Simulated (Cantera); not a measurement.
What does this Cantera script print?

```python
import numpy as np
import cantera as ct

gas = ct.Solution("gri30.yaml")
gas.TPX = 1625, 101325, {'CH4': 1, 'CO2': 3.2, 'N2': 0.012}
reactor = ct.IdealGasConstPressureReactor(gas, energy="off", clone=False)
net = ct.ReactorNet([reactor])
net.rtol, net.atol = 1e-08, 1e-18
show = ['CH4', 'CO2', 'HO2', 'CO', 'HCO', 'CH2']
times = np.geomspace(0.0004, 4, 15)

steps = ct.SolutionArray(gas, extra=["t"])
rows = []
print(f"{'t/s':>10s}{'T/K':>9s}{'P/Pa':>11s}" + "".join(f"{s:>11s}" for s in show))
for t in times:
    while net.time < t:
        t_next = net.step()
        steps.append(gas.state, t=t_next)
    rows.append([np.interp(t, steps.t, y) for y in (steps.T, steps.P, *steps(*show).X.T)])
    print(f"{t:10.3e}{rows[-1][0]:9.1f}{rows[-1][1]:11.4g}" + "".join(f"{x:11.3e}" for x in rows[-1][2:]))
rate = np.gradient(steps.T, steps.t)
print("integrator steps:", len(steps.t))
if steps.T.max() > steps.T[0] + 200:
    print(f"time of steepest temperature rise: {steps.t[rate.argmax()]:.4e} s")
gas.TPX = 1625, 101325, {'CH4': 1, 'CO2': 3.2, 'N2': 0.012}
gas.equilibrate("TP")
print(f"equilibrium (TP): T = {gas.T:.1f} K  " + "  ".join(f"{s} {gas[s].X[0]:.3e}" for s in show))
```

It prints:

```
       t/s      T/K       P/Pa        CH4        CO2        HO2         CO        HCO        CH2
 4.000e-04   1625.0  1.013e+05  2.360e-01  7.594e-01  6.511e-15  4.859e-05  1.223e-09  2.249e-08
 7.723e-04   1625.0  1.013e+05  2.342e-01  7.589e-01  9.199e-15  1.485e-04  4.064e-09  3.798e-08
 1.491e-03   1625.0  1.013e+05  2.297e-01  7.571e-01  1.570e-14  5.175e-04  9.214e-09  5.831e-08
 2.879e-03   1625.0  1.013e+05  2.196e-01  7.514e-01  3.056e-14  1.860e-03  1.275e-08  6.930e-08
 5.558e-03   1625.0  1.013e+05  2.017e-01  7.372e-01  5.879e-14  6.069e-03  1.178e-08  6.028e-08
 1.073e-02   1625.0  1.013e+05  1.760e-01  7.091e-01  1.024e-13  1.732e-02  9.795e-09  4.997e-08
 2.072e-02   1625.0  1.013e+05  1.423e-01  6.609e-01  1.594e-13  4.375e-02  8.463e-09  4.661e-08
 4.000e-02   1625.0  1.013e+05  1.010e-01  5.832e-01  2.216e-13  9.580e-02  7.907e-09  5.202e-08
 7.723e-02   1625.0  1.013e+05  5.720e-02  4.799e-01  2.806e-13  1.736e-01  8.272e-09  6.994e-08
 1.491e-01   1625.0  1.013e+05  2.508e-02  3.874e-01  3.286e-13  2.514e-01  9.210e-09  8.616e-08
 2.879e-01   1625.0  1.013e+05  1.399e-02  3.274e-01  2.772e-13  3.156e-01  9.926e-09  6.624e-08
 5.558e-01   1625.0  1.013e+05  1.153e-02  2.794e-01  1.734e-13  3.753e-01  1.040e-08  3.704e-08
 1.073e+00   1625.0  1.013e+05  9.123e-03  2.382e-01  1.104e-13  4.272e-01  1.141e-08  1.812e-08
 2.072e+00   1625.0  1.013e+05  5.989e-03  2.075e-01  7.815e-14  4.652e-01  1.253e-08  7.486e-09
 4.000e+00   1625.0  1.013e+05  2.785e-03  1.899e-01  6.391e-14  4.861e-01  1.325e-08  2.274e-09
integrator steps: 1592
equilibrium (TP): T = 1625.0 K  CH4 1.072e-08  CO2 1.822e-01  HO2 6.073e-14  CO 4.939e-01  HCO 1.389e-08  CH2 6.921e-15
```

Model: GRI-Mech 3.0 (53 species, 325 reactions), integrated in Cantera.
